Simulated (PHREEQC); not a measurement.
A made-up water analysis in mmol/kgw, 25 °C, pH 3.8, pe 12.1: Na 9.87; K 1.44; Ca 5.97; Mg 3.99; Cl 7.37; S(6) 11.8; Zn 0.455; Ba 0.02; Fe(3) 0.0176; Pb 0.094; Cu(2) 0.016.

Valence states are taken as typed.

The numbers come from PHREEQC with the ion-association model, phreeqc.dat.

| quantity | before | after |
|---|---|---|
| ionic strength (mol/kgw) | 0.0412 | 0.112 |
| SO4-2 (mol/kgw) | 0.00839 | 0.0219 |
| Ca+2 (mol/kgw) | 0.00439 | 0.0118 |
| Mg+2 (mol/kgw) | 0.00269 | 0.00701 |
| CaSO4 (mol/kgw) | 0.00157 | 0.00609 |
| MgSO4 (mol/kgw) | 0.00130 | 0.00499 |
| SI of Gypsum (CaSO4:2H2O) | -0.47 | +0.13 |
| SI of Anglesite (PbSO4) | +0.70 | +1.21 |

Problem. Which change was made?
A) all concentrations times 3 at the same typed pH
B) Fe(3) from 0.0176 to 0.0088 mmol/kgw
C) Ba from 0.02 to 0.06 mmol/kgw
D) temperature from 25 to 90 °C at the same typed pH

Solution. A, all concentrations times 3 at the same typed pH

Precipitation was switched off in this run. Some of these states are supersaturated (in Barite, Anglesite, for instance).
